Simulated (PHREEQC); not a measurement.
Acid mine or pickling water (model solution)

Synthetic water in mg/kgw, 5 °C, pH 2.16, pe 10.4:

```tsv
constituent	mg/kgw
Na	337
K	447
Ca	361
Mg	33.2
Cl	470
S(6) as SO4	2180
N(5) as NO3	2.15
O(0) (dissolved oxygen)	6.56
Cd	16.9
Mn(2)	54.8
F	0.219
```

Valence states are taken as typed.

Equilibrium calculation in PHREEQC: ion-association model, phreeqc.dat.

Q: Give the saturation index SI = log(IAP/K) of Halite (NaCl), Gypsum (CaSO4:2H2O), Sylvite (KCl), before anything precipitates. Which could form?

A: Halite -5.47; Gypsum -0.15; Sylvite -4.83. All of them are undersaturated. (pH 2.16.)

Constants without temperature data keep their 25 °C values here.
